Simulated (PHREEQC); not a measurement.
PHREEQC input (ion-association model, wateq4f.dat):

```
SOLUTION 1
  temp 20
  units mol/kgw
  pH 7 charge
  N(5) 0.002
  Ni 0.001
  Cl 0.04645
  Na 0.00025
  C(4) 1 CO2(g) -2
END
```

Output:

```
Initial solution 1.

-----------------------------Solution composition------------------------------

	Elements           Molality       Moles

	C(4)              3.874e-04   3.874e-04  Equilibrium with CO2(g)
	Cl                4.645e-02   4.645e-02
	N(5)              2.000e-03   2.000e-03
	Na                2.500e-04   2.500e-04
	Ni                1.000e-03   1.000e-03

----------------------------Description of solution----------------------------

                                       pH  =   1.403      Charge balance
                                       pe  =   4.000
                        Activity of water  =   0.998
                 Ionic strength (mol/kgw)  =   4.933e-02
                       Mass of water (kg)  =   1.000e+00
                 Total alkalinity (eq/kg)  =  -4.620e-02
                       Total CO2 (mol/kg)  =   3.874e-04
                       Temperature (°C)  =  20.00
                  Electrical balance (eq)  =   2.888e-15
 Percent error, 100*(Cat-|An|)/(Cat+|An|)  =   0.00
                               Iterations  =  14
                                  Total H  = 1.110586e+02
                                  Total O  = 5.551299e+01

----------------------------Distribution of species----------------------------

                                               Log       Log       Log    mole V
   Species          Molality    Activity  Molality  Activity     Gamma  cm³/mol

   H+              4.620e-02   3.952e-02    -1.335    -1.403    -0.068      0.00
   OH-             2.108e-13   1.715e-13   -12.676   -12.766    -0.090     (0)
   H2O             5.551e+01   9.984e-01     1.744    -0.001     0.000     18.05
C(4)          3.874e-04
   CO2             3.874e-04   3.919e-04    -3.412    -3.407     0.005     (0)
   HCO3-           4.948e-09   4.109e-09    -8.306    -8.386    -0.081     (0)
   NiHCO3+         2.990e-10   2.461e-10    -9.524    -9.609    -0.084     (0)
   NaHCO3          4.715e-13   4.769e-13   -12.327   -12.322     0.005     (0)
   NiCO3           1.393e-14   1.409e-14   -13.856   -13.851     0.005     (0)
   CO3-2           9.205e-18   4.380e-18   -17.036   -17.359    -0.323     (0)
   NaCO3-          1.568e-20   1.302e-20   -19.805   -19.885    -0.081     (0)
   Ni(CO3)2-2      2.334e-28   1.072e-28   -27.632   -27.970    -0.338     (0)
Cl            4.645e-02
   Cl-             4.639e-02   3.781e-02    -1.334    -1.422    -0.089     (0)
   NiCl+           5.006e-05   4.121e-05    -4.301    -4.385    -0.084     (0)
   NiCl2           5.594e-06   5.658e-06    -5.252    -5.247     0.005     (0)
H(0)          2.299e-14
   H2              1.150e-14   1.163e-14   -13.939   -13.934     0.005     (0)
N(5)          2.000e-03
   NO3-            2.000e-03   1.617e-03    -2.699    -2.791    -0.092     (0)
Na            2.500e-04
   Na+             2.500e-04   2.064e-04    -3.602    -3.685    -0.083     (0)
   NaHCO3          4.715e-13   4.769e-13   -12.327   -12.322     0.005     (0)
   NaCO3-          1.568e-20   1.302e-20   -19.805   -19.885    -0.081     (0)
Ni            1.000e-03
   Ni+2            9.443e-04   4.339e-04    -3.025    -3.363    -0.338     (0)
   NiCl+           5.006e-05   4.121e-05    -4.301    -4.385    -0.084     (0)
   NiCl2           5.594e-06   5.658e-06    -5.252    -5.247     0.005     (0)
   NiHCO3+         2.990e-10   2.461e-10    -9.524    -9.609    -0.084     (0)
   NiOH+           1.286e-12   1.058e-12   -11.891   -11.975    -0.084     (0)
   NiCO3           1.393e-14   1.409e-14   -13.856   -13.851     0.005     (0)
   Ni(OH)2         2.738e-20   2.770e-20   -19.562   -19.558     0.005     (0)
   Ni(CO3)2-2      2.334e-28   1.072e-28   -27.632   -27.970    -0.338     (0)
   Ni(OH)3-        8.499e-30   6.998e-30   -29.071   -29.155    -0.084     (0)
O(0)          0.000e+00
   O2              0.000e+00   0.000e+00   -66.159   -66.154     0.005     (0)

------------------------------Saturation indices-------------------------------

  Phase               SI** log IAP   log K(293 K,   1 atm)

  Bunsenite       -13.31     -0.56   12.75  NiO
  CO2(g)           -2.00     -3.41   -1.41  CO2
  H2(g)           -10.81    -13.93   -3.13  H2
  H2O(g)           -1.64     -0.00    1.64  H2O
  Halite           -6.68     -5.11    1.57  NaCl
  Nahcolite       -11.48    -12.07   -0.59  NaHCO3
  Natron          -23.23    -24.74   -1.51  Na2CO3:10H2O
  Ni(OH)2         -10.98     -0.56   10.42  Ni(OH)2
  O2(g)           -63.30    -66.15   -2.85  O2
  Thermonatrite   -24.89    -24.73    0.16  Na2CO3:H2O
  Trona           -36.23    -36.80   -0.57  NaHCO3:Na2CO3:2H2O

**For a gas, SI = log10(fugacity). Fugacity = pressure * phi / 1 atm.
  For ideal gases, phi = 1.
```

Precipitation was switched off in this run. Species that the database lacks are ignored. Rows of some solids may be left out of the saturation table. The pe isn't typed and stays at its default of 4, so the indices of metals, sulfur and redox gases mean little.
